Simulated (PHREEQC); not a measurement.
Part of a PHREEQC output (ion-association model, phreeqc.dat) (species under 1e-09 mol/kgw left out):

```
Initial solution 1.

-----------------------------Solution composition------------------------------

	Elements           Molality       Moles

	B                 1.600e-04   1.600e-04
	C(4)              8.000e-03   8.000e-03
	K                 8.000e-03   8.000e-03
	Na                8.000e-05   8.000e-05

----------------------------Description of solution----------------------------

                                       pH  =   8.395      Charge balance
                                       pe  =   4.000
    Specific Conductance (µS/cm,  25°C)  = 895
                        Density (g/cm³)  =   0.99758
                               Volume (L)  =   1.00324
                        Activity of water  =   1.000
                 Ionic strength (mol/kgw)  =   8.199e-03
                       Mass of water (kg)  =   1.000e+00
                 Total alkalinity (eq/kg)  =   8.080e-03
                       Total CO2 (mol/kg)  =   8.000e-03
                       Temperature (°C)  =  25.00
                  Electrical balance (eq)  =   4.379e-13
 Percent error, 100*(Cat-|An|)/(Cat+|An|)  =   0.00
                               Iterations  =   7
                                  Total H  = 1.110207e+02
                                  Total O  = 5.553064e+01

----------------------------Distribution of species----------------------------

                                               Log       Log       Log    mole V
   Species          Molality    Activity  Molality  Activity     Gamma  cm³/mol

   OH-             2.767e-06   2.513e-06    -5.558    -5.600    -0.042     -4.04
   H+              4.379e-09   4.027e-09    -8.359    -8.395    -0.036      0.00
   H2O             5.551e+01   9.997e-01     1.744    -0.000     0.000     18.07
B             1.600e-04
   H3BO3           1.382e-04   1.385e-04    -3.859    -3.859     0.001     39.23
   H2BO3-          2.176e-05   1.979e-05    -4.662    -4.703    -0.041     (0)
C(4)          8.000e-03
   HCO3-           7.815e-03   7.131e-03    -2.107    -2.147    -0.040     24.76
   CO3-2           1.198e-04   8.305e-05    -3.921    -4.081    -0.159     -5.05
   CO2             6.446e-05   6.458e-05    -4.191    -4.190     0.001     34.43
   NaHCO3          2.902e-07   2.907e-07    -6.537    -6.537     0.001      1.80
   NaCO3-          1.232e-07   1.121e-07    -6.909    -6.950    -0.041     -0.94
K             8.000e-03
   K+              8.000e-03   7.267e-03    -2.097    -2.139    -0.042      9.06
Na            8.000e-05
   Na+             7.959e-05   7.250e-05    -4.099    -4.140    -0.041     -1.39
   NaHCO3          2.902e-07   2.907e-07    -6.537    -6.537     0.001      1.80
   NaCO3-          1.232e-07   1.121e-07    -6.909    -6.950    -0.041     -0.94

------------------------------Saturation indices-------------------------------

  Phase               SI** log IAP   log K(298 K,   1 atm)

  CO2(g)           -2.72     -4.19   -1.47  CO2
  H2(g)           -24.84    -27.94   -3.10  H2
  H2O(g)           -1.50     -0.00    1.50  H2O
  O2(g)           -33.61    -36.50   -2.89  O2

**For a gas, SI = log10(fugacity). Fugacity = pressure * phi / 1 atm.
  For ideal gases, phi = 1.
```

What share of the C does its main species hold, and what mean charge does dissolved C carry?

HCO3- holds 98 % of the C; over all its species the charge per C is -1.01.

This is a speciation only: nothing precipitates in the calculation. Complexes and solids missing from the database can't appear. Rows of some solids may be left out of the saturation table. The pe isn't typed and stays at its default of 4, so the indices of metals, sulfur and redox gases mean little.
